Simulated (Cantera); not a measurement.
# Dilute partial oxidation

A perfectly stirred reactor is fed with C₂H₄ : O₂ : N₂ = 0.006 : 0.0089 : 1 (molar parts), at 1000000 Pa; it is held at 948 K, and followed from long to short residence time.

Cantera simulation using GRI-Mech 3.0 (53 species, 325 reactions); the numbers are that mechanism's predictions, not measurements. GRI-Mech 3.0 was tuned for natural gas; its chemistry of ethylene as a main component is partial and can be far from experiment.

```csv
τ (s),x C₂H₄,x O₂,x CH₂CO,x HCO,x H
8.7,0.00135,0.000115,5.67e-5,2.33e-10,1.02e-8
3.7,0.00144,0.000176,7.27e-5,5.16e-10,1.61e-8
1.6,0.00153,0.000271,9.12e-5,1.11e-9,2.52e-8
0.65,0.00165,0.000437,0.000115,2.44e-9,4.06e-8
0.28,0.00180,0.000694,0.000141,4.88e-9,6.22e-8
0.12,0.00204,0.00114,0.000177,9.03e-9,8.96e-8
0.049,0.00251,0.00210,0.000229,1.45e-8,1.09e-7
0.021,0.00337,0.00394,0.000278,1.71e-8,9.73e-8
0.0088,0.00460,0.00641,0.000248,1.41e-8,6.66e-8
0.0037,0.00562,0.00829,8.56e-5,4.83e-9,2.63e-8
0.0016,0.00591,0.00877,<1e-12,<1e-12,<1e-12
```
x: mole fraction; the columns are a selection and need not sum to one.
